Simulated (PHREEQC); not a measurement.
Synthetic water in mg/kgw, 25 °C, pH 7.82: Na 7380; K 878; Ca 153; Mg 348; Cl 12000; S(6) as SO4 2610; Alkalinity as HCO3 10.3; Sr 125; B 5.56; Ba 2.75.

Valence states are taken as typed.

Equilibrium calculation in PHREEQC: Pitzer model, pitzer.dat.

Precipitation was switched off in this run.

**Question.** Predict the activity of water, osmotic coefficient, charge-balance error.

**Answer.** activity of water 0.988; osmotic coefficient 0.895; charge-balance error -1.3 %.

**Question.** In which forms is C present?

**Answer.** HCO3- 96 %, CO2 2.1 %, CO3-2 1.4 %, MgCO3 0.6 % of the C.

Examples of supersaturated solids here: Barite, Celestite. Others may be too.
